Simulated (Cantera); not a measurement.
## Gas-phase reforming

A perfectly stirred reactor is fed with 49.6 % CH4, 27.3 % CO2, 21.8 % H2, 1.24 % N2, at 240000 Pa; it is held at 1450 K, and followed from long to short residence time.

Model: GRI-Mech 3.0 (53 species, 325 reactions), integrated in Cantera. GRI-Mech 3.0 stops at C3 and has no aromatics, soot or wall deposition, so with more carbon than oxygen in the feed, carbon stays in small species such as C2H2 where larger ones or solid carbon would form.

```json
[
 {"τ (s)": "0.88", "x CH4": "0.303", "x CO2": "0.141", "x H2": "0.280", "x H": "2.27e-6", "x OH": "2.13e-8", "x C2H2": "0.0489"},
 {"τ (s)": "0.33", "x CH4": "0.386", "x CO2": "0.205", "x H2": "0.259", "x H": "1.88e-6", "x OH": "1.16e-8", "x C2H2": "0.0275"},
 {"τ (s)": "0.12", "x CH4": "0.447", "x CO2": "0.246", "x H2": "0.239", "x H": "1.64e-6", "x OH": "6.19e-9", "x C2H2": "0.0111"},
 {"τ (s)": "0.047", "x CH4": "0.476", "x CO2": "0.262", "x H2": "0.227", "x H": "1.52e-6", "x OH": "4.13e-9", "x C2H2": "0.00362"},
 {"τ (s)": "0.018", "x CH4": "0.488", "x CO2": "0.269", "x H2": "0.221", "x H": "1.44e-6", "x OH": "3.25e-9", "x C2H2": "0.000820"},
 {"τ (s)": "0.0066", "x CH4": "0.494", "x CO2": "0.272", "x H2": "0.219", "x H": "1.34e-6", "x OH": "2.78e-9", "x C2H2": "0.000113"},
 {"τ (s)": "0.0025", "x CH4": "0.495", "x CO2": "0.273", "x H2": "0.219", "x H": "1.20e-6", "x OH": "2.42e-9", "x C2H2": "1.08e-5"},
 {"τ (s)": "0.00094", "x CH4": "0.496", "x CO2": "0.273", "x H2": "0.218", "x H": "1.03e-6", "x OH": "2.06e-9", "x C2H2": "7.18e-7"},
 {"τ (s)": "0.00035", "x CH4": "0.496", "x CO2": "0.273", "x H2": "0.218", "x H": "8.59e-7", "x OH": "1.71e-9", "x C2H2": "3.96e-8"},
 {"τ (s)": "0.00013", "x CH4": "0.496", "x CO2": "0.273", "x H2": "0.218", "x H": "6.31e-7", "x OH": "1.25e-9", "x C2H2": "1.76e-9"}
]
```
x: mole fraction; the columns are a selection and need not sum to one.
